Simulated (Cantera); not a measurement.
Input: 1 mol CH3SiH3, 0.068 mol CH4, 300 mol H2.

Method: chemical equilibrium by Gibbs-energy minimisation in Cantera with the NASA 1993 tables (ideal gas, pure condensed phases). Candidate condensed phases: C, C6H6, C7H8, C8H18, Si, SiC; 87 gas species. The feed counts by its element totals alone. Equilibrium is a limit: real reactors are often held back by kinetics, nucleation or transport.

Stable condensed phases, one row left out:

```
T in K \ P in Pa
            100    320   1000   3200  10000  32000 100000
   2223       A      A      A      B      B      B      B
   2023       C      B      B      B      B      B      B
   1923       D      B      B      B      B      B      B
   1823       B      B      B      B      B      B      B
   1723       D      D      D      D      B      B      B
   1623       D      D      D      D      D      B      B
   1523       D      D      D      D      B      B      B
   1423       D      D      D      D      B      B      B
   1323       D      D      D      D      B      B      B
   1223       D      D      D      B      B      B      B
   1123       D      D      B      B      B      B      B
```

A: gas only; B: SiC; C: C; D: C + SiC.

Problem. Give the row for 2123 K.

Solution. 100: gas only; 320: gas only; 1000: SiC; 3200: SiC; 10000: SiC; 32000: SiC; 100000: SiC.
